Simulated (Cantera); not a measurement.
**Thermodynamics of silicon carbide growth, feed Si(CH3)4 + C3H8 + H2**

Input: 1 mol Si(CH3)4, 0.017 mol C3H8, a varied amount of H2, held at 0.100 bar.

Cantera equilibrium calculation (NASA polynomials, part measured and part estimated; ideal gas, pure solids and liquids). Candidate condensed phases: C, C6H6, C7H8, C8H18, Si, SiC; 87 gas species. Rates play no part.

Stable condensed phases:

```
T in K \ n(H2) in mol
          20  24  28  33  39  46  55  65  76  90 110 130 150
   2525    A   A   A   B   B   B   B   B   B   B   B   B   B
   2475    A   A   A   A   A   A   A   B   B   B   B   B   B
   2425    A   A   A   A   A   A   A   A   A   A   B   B   B
   2375    A   A   A   A   A   A   A   A   A   A   A   A   A
   2325    A   A   A   A   A   A   A   A   A   A   A   A   A
   2275    A   A   A   A   A   A   A   A   A   A   A   A   A
   2225    A   A   A   A   A   A   A   A   A   A   A   A   A
   2175    A   A   A   A   A   A   A   A   A   A   A   A   A
   2125    A   A   A   A   A   A   A   A   A   A   A   A   A
   2075    A   A   A   A   A   A   A   A   A   A   A   A   A
   2025    A   A   A   A   A   A   A   A   A   A   A   A   A
   1975    A   A   A   A   A   A   A   A   A   A   A   A   A
```

A: C + SiC; B: C.
